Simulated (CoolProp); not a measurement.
The fluid at 288.32 K and 0.158 MPa (stagnation) flows isentropically through a choked orifice. The same conditions are run with several fluids, on thermodynamics alone (safety and materials aside).

The numbers come from the reference Helmholtz-energy equation of state of each fluid (CF3OCH3 (HFE-143m): Akasaka 2012; CH3F (R41): Lemmon 2006; normal hydrogen: Leachman 2009; vinyl chloride: Thol 2022; carbonyl sulfide: Lemmon 2006) in CoolProp.

Task: Rank CF3OCH3 (HFE-143m), CH3F (R41), normal hydrogen, vinyl chloride, carbonyl sulfide by throat to inlet pressure ratio, highest first.

Result: CF3OCH3 (HFE-143m) (0.587), vinyl chloride (0.566), carbonyl sulfide (0.552), CH3F (R41) (0.545), normal hydrogen (0.525)

```
fluid               mass flux (kg/(m² s))  throat temperature (K)
------------------  ---------------------  ----------------------
CF3OCH3 (HFE-143m)                    652                   273.3
CH3F (R41)                            400                   250.5
normal hydrogen                      99.5                   238.8
vinyl chloride                        529                   262.0
carbonyl sulfide                      527                   254.4
```
